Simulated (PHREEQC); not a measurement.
PHREEQC input (ion-association model, phreeqc.dat):

```
SOLUTION 1
  temp 25
  units mol/kgw
  pH 7 charge
  F 0.013
  P 0.13
  Na 1.14
  Cl 0.88
END
```

Output (species under 1e-08 mol/kgw left out):

```
Initial solution 1.

-----------------------------Solution composition------------------------------

	Elements           Molality       Moles

	Cl                8.800e-01   8.800e-01
	F                 1.300e-02   1.300e-02
	Na                1.140e+00   1.140e+00
	P                 1.300e-01   1.300e-01

----------------------------Description of solution----------------------------

                                       pH  =   7.408      Charge balance
                                       pe  =   4.000
    Specific Conductance (µS/cm,  25°C)  = 78264
                        Density (g/cm³)  =   1.04430
                               Volume (L)  =   1.02475
                        Activity of water  =   0.964
                 Ionic strength (mol/kgw)  =   1.189e+00
                       Mass of water (kg)  =   1.000e+00
                 Total alkalinity (eq/kg)  =   1.170e-01
                       Temperature (°C)  =  25.00
                  Electrical balance (eq)  =   1.852e-12
 Percent error, 100*(Cat-|An|)/(Cat+|An|)  =   0.00
                               Iterations  =   9
                                  Total H  = 1.111554e+02
                                  Total O  = 5.602622e+01

----------------------------Distribution of species----------------------------

                                               Log       Log       Log    mole V
   Species          Molality    Activity  Molality  Activity     Gamma  cm³/mol

   OH-             4.408e-07   2.498e-07    -6.356    -6.602    -0.247     -1.81
   H+              5.289e-08   3.906e-08    -7.277    -7.408    -0.132      0.00
   H2O             5.551e+01   9.638e-01     1.744    -0.016     0.000     18.07
Cl            8.800e-01
   Cl-             8.800e-01   5.284e-01    -0.056    -0.277    -0.222     19.02
F             1.300e-02
   F-              1.080e-02   6.118e-03    -1.967    -2.213    -0.247     -0.32
   NaF             2.201e-03   2.893e-03    -2.657    -2.539     0.119      7.26
   HF              2.726e-07   3.584e-07    -6.564    -6.446     0.119     12.50
   HF2-            1.021e-08   8.414e-09    -7.991    -8.075    -0.084     23.06
Na            1.140e+00
   Na+             1.105e+00   8.218e-01     0.043    -0.085    -0.128     -0.21
   NaHPO4-         3.316e-02   2.143e-02    -1.479    -1.669    -0.190    117.77
   NaF             2.201e-03   2.893e-03    -2.657    -2.539     0.119      7.26
P             1.300e-01
   HPO4-2          8.381e-02   1.337e-02    -1.077    -1.874    -0.797     10.70
   NaHPO4-         3.316e-02   2.143e-02    -1.479    -1.669    -0.190    117.77
   H2PO4-          1.302e-02   8.414e-03    -1.885    -2.075    -0.190     35.56
   PO4-3           1.761e-05   1.544e-07    -4.754    -6.811    -2.057    -15.43
   H3PO4           3.680e-08   4.839e-08    -7.434    -7.315     0.119     47.41

------------------------------Saturation indices-------------------------------

  Phase               SI** log IAP   log K(298 K,   1 atm)

  H2(g)           -22.87    -25.97   -3.10  H2
  H2O(g)           -1.52     -0.02    1.50  H2O
  Halite           -1.93     -0.36    1.57  NaCl
  O2(g)           -37.59    -40.48   -2.89  O2

**For a gas, SI = log10(fugacity). Fugacity = pressure * phi / 1 atm.
  For ideal gases, phi = 1.
```

This is a speciation only: nothing precipitates in the calculation. Ionic strength above about 0.7 mol/kgw puts this run outside the model's range. Rows of some solids may be left out of the saturation table. The pe isn't typed and stays at its default of 4, so the indices of metals, sulfur and redox gases mean little.
